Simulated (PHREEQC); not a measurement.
Make-up at 25 °C: 0.0039 mol NH4HS, 0.15 mol NaCl and 0.0081 mol NaAsO2 per kg of water. Closed to the air; pH follows from the charge balance.

Computed with PHREEQC (ion-association model, wateq4f.dat).

Question: Give the saturation index SI = log(IAP/K) of Orpiment (As2S3), Halite (NaCl), Arsenolite (As2O3), As2S3(am) (As2S3), before anything precipitates. Which could form?

Answer: Orpiment -2.31; Halite -3.47; Arsenolite -5.63; As2S3(am) -3.71. All of them are undersaturated. (pH 10.32.)

A positive SI says that a solid can form, not how fast.
